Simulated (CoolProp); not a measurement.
A single-stage vapour-compression cycle with the fluid: evaporating at 264.15 K (dew point), condensing at 334.15 K (bubble point), superheat 5 K, subcooling 5 K, compressor efficiency 0.7, no pressure losses. The same conditions are run with several fluids, on thermodynamics alone (safety and materials aside).

Computed with CoolProp (reference Helmholtz-energy equation of state of each fluid (isobutene: Lemmon 2005; R1336mzz(E): Akasaka 2023; CF3OCH3 (HFE-143m): Akasaka 2012; n-butane: Bücker 2006; R404A: Lemmon 2003; R143a: Lemmon and Jacobsen 2000)). Blends and air are pseudo-pure fits.

```tsv
fluid	cooling COP	pressure ratio	discharge temperature (K)	refrigerating effect (kJ/kg)	volumetric capacity (kJ/m³)
isobutene	1.97	8.54	356.3	246	601
R1336mzz(E)	1.76	12.1	338.7	84.8	___
CF3OCH3 (HFE-143m)	1.78	7.94	355.3	___	___
n-butane	1.95	9.02	___	242	470
R404A	1.43	6.61	358.6	___	1720
R143a	1.50	6.34	___	___	1850
```

**Question.** Fill in the missing entries.

**Answer.** 
- R1336mzz(E), volumetric capacity (kJ/m³): 309
- CF3OCH3 (HFE-143m), refrigerating effect (kJ/kg): 113
- CF3OCH3 (HFE-143m), volumetric capacity (kJ/m³): 998
- n-butane, discharge temperature (K): 350.0
- R404A, refrigerating effect (kJ/kg): 78.1
- R143a, discharge temperature (K): 361.7
- R143a, refrigerating effect (kJ/kg): 93.2
